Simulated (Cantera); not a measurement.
Adiabatic ignition

An adiabatic, constant-pressure homogeneous reactor starts with CO : H2 : CH4 : O2 : N2 = 1 : 0.31 : 0.87 : 2 : 22 (molar parts), equivalence ratio 1.2, at 1525 K and 3.06 atm.

Detailed kinetics in Cantera: GRI-Mech 3.0 (53 species, 325 reactions).

```tsv
t (s)	T (K)	x CO	x H2	x CH4	x CH2CO	x H2O2	x CH2O
4.00e-6	1525	0.0382	0.0118	0.0332	7.16e-12	2.77e-9	1.49e-8
1.16e-5	1525	0.0382	0.0118	0.0332	8.32e-11	9.35e-9	1.76e-7
3.35e-5	1525	0.0382	0.0118	0.0332	1.31e-9	2.13e-8	2.64e-6
9.70e-5	1527	0.0382	0.0117	0.0327	1.53e-7	9.99e-8	8.37e-5
0.000281	1644	0.0436	0.0165	0.0172	0.000351	2.10e-6	0.000889
0.000812	2335	0.0263	0.00706	<1e-12	<1e-12	3.10e-8	2.28e-10
0.00235	2358	0.0251	0.00660	<1e-12	<1e-12	1.23e-8	2.06e-10
0.00681	2358	0.0251	0.00661	<1e-12	<1e-12	1.13e-8	2.06e-10
0.0197	2356	0.0252	0.00666	<1e-12	<1e-12	1.11e-8	2.08e-10
0.0570	2355	0.0253	0.00670	<1e-12	<1e-12	1.09e-8	2.11e-10
0.165	2355	0.0253	0.00671	<1e-12	<1e-12	1.09e-8	2.11e-10
0.478	2355	0.0253	0.00671	<1e-12	<1e-12	1.09e-8	2.11e-10
1.38	2355	0.0253	0.00671	<1e-12	<1e-12	1.09e-8	2.11e-10
4.00	2355	0.0253	0.00671	<1e-12	<1e-12	1.09e-8	2.11e-10
```
x: mole fraction; the columns are a selection and need not sum to one.

| Quantity | Result |
|---|---|
| time of steepest temperature rise | 0.304 ms |
| temperature at 4.00 s | 2355 K |
| equilibrium temperature | 2355 K |
| x(CO) at 4.00 s | 0.0253 (gas-phase equilibrium 0.0253) |
| x(H2) at 4.00 s | 0.00671 (gas-phase equilibrium 0.00671) |
| x(CH4) at 4.00 s | <1e-12 (gas-phase equilibrium <1e-12) |
